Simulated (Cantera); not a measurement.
# Ignition delay

Mixture: C₂H₄ : O₂ : N₂ = 1 : 2.14 : 8.06 (molar parts), equivalence ratio 1.4, at 540000 Pa, adiabatic and at constant pressure. Ignition delay is the time to a rise of 400 K.

Cantera simulation using GRI-Mech 3.0 (53 species, 325 reactions); the numbers are that mechanism's predictions, not measurements. GRI-Mech 3.0 was tuned for natural gas; its chemistry of ethylene as a main component is partial and can be far from experiment.

| T0 (K) | delay (ms) |
|---|---|
| 1323 | 0.0509 |
| 1423 | 0.0133 |
| 1523 | 0.00651 |
| 1623 | 0.00406 |
| 1723 | 0.00284 |
| 1823 | 0.00212 |

The apparent activation energy between 1623 and 1823 K is 80 kJ/mol.
